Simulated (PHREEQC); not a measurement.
A solution holds 3 mol HCl and 0.89 mol MgSO4 per kg of water, at 20 °C. Closed to the air; pH follows from the charge balance.

The numbers come from PHREEQC with the Pitzer model, pitzer.dat.

Q: Give the saturation index SI = log(IAP/K) of Bischofite (MgCl2:6H2O), Kieserite (MgSO4:H2O), Hexahydrite (MgSO4:6H2O), Epsomite (MgSO4:7H2O), before anything precipitates. Which could form?

A: Bischofite -3.94; Kieserite -2.37; Hexahydrite -1.43; Epsomite -1.19. All of them are undersaturated. (pH -1.09.)

In brines, pH and single-ion activities rest on the MacInnes convention.
